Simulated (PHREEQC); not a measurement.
PHREEQC input (ion-association model, phreeqc.dat):

```
SOLUTION 1
  temp 20
  units mol/kgw
  pH 7 charge
  N(5) 0.32
  Cu(2) 0.16
END
```

Output (species under 1e-12 mol/kgw left out):

```
Initial solution 1.

-----------------------------Solution composition------------------------------

	Elements           Molality       Moles

	Cu(2)             1.600e-01   1.600e-01
	N(5)              3.200e-01   3.200e-01

----------------------------Description of solution----------------------------

                                       pH  =   4.195      Charge balance
                                       pe  =   4.000
    Specific Conductance (µS/cm,  20°C)  = 22588
                        Density (g/cm³)  =   1.02263
                               Volume (L)  =   1.00721
                        Activity of water  =   0.992
                 Ionic strength (mol/kgw)  =   4.800e-01
                       Mass of water (kg)  =   1.000e+00
                 Total alkalinity (eq/kg)  =  -1.582e-17
                       Temperature (°C)  =  20.00
                  Electrical balance (eq)  =   1.727e-15
 Percent error, 100*(Cat-|An|)/(Cat+|An|)  =   0.00
                               Iterations  =   9
                                  Total H  = 1.110126e+02
                                  Total O  = 5.646630e+01

----------------------------Distribution of species----------------------------

                                               Log       Log       Log    mole V
   Species          Molality    Activity  Molality  Activity     Gamma  cm³/mol

   H+              8.316e-05   6.379e-05    -4.080    -4.195    -0.115      0.00
   OH-             1.669e-10   1.064e-10    -9.778    -9.973    -0.195     -3.21
   H2O             5.551e+01   9.918e-01     1.744    -0.004     0.000     18.05
Cu(2)         1.600e-01
   Cu+2            1.599e-01   4.079e-02    -0.796    -1.389    -0.593    -25.46
   Cu2(OH)2+2      3.655e-05   1.062e-05    -4.437    -4.974    -0.537     (0)
   CuOH+           9.680e-06   6.342e-06    -5.014    -5.198    -0.184     (0)
   Cu(OH)2         1.845e-07   2.060e-07    -6.734    -6.686     0.048     (0)
N(5)          3.200e-01
   NO3-            3.200e-01   1.980e-01    -0.495    -0.703    -0.208     29.64

------------------------------Saturation indices-------------------------------

  Phase               SI** log IAP   log K(293 K,   1 atm)

  H2(g)           -16.43    -19.52   -3.09  H2
  H2O(g)           -1.64     -0.00    1.63  H2O
  O2(g)           -52.14    -54.99   -2.85  O2

**For a gas, SI = log10(fugacity). Fugacity = pressure * phi / 1 atm.
  For ideal gases, phi = 1.
```

This is a speciation only: nothing precipitates in the calculation. Rows of some solids may be left out of the saturation table. The pe isn't typed and stays at its default of 4, so the indices of metals, sulfur and redox gases mean little.
